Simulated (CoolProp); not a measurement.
The fluid at 293.15 K and 0.767 MPa is throttled through a valve to 0.188 MPa with no heat exchange. The same conditions are run with several fluids, on thermodynamics alone (safety and materials aside).

Computed with CoolProp (reference Helmholtz-energy equation of state of each fluid (CHF3 (R23): Penoncello 2003; fluorine: de Reuck 1990; nitrous oxide: Lemmon 2006; normal hydrogen: Leachman 2009; hydrogen chloride: Thol 2018)).

Rank CHF3 (R23), fluorine, nitrous oxide, normal hydrogen, hydrogen chloride by temperature change (K), highest first.

normal hydrogen (+0.2), fluorine (-1.1), nitrous oxide (-6.8), CHF3 (R23) (-8.2), hydrogen chloride (-9.8)

```
fluid              final density (kg/m³)
-----------------  ---------------------
CHF3 (R23)                          5.65
fluorine                            2.94
nitrous oxide                       3.52
normal hydrogen                    0.155
hydrogen chloride                   2.95
```
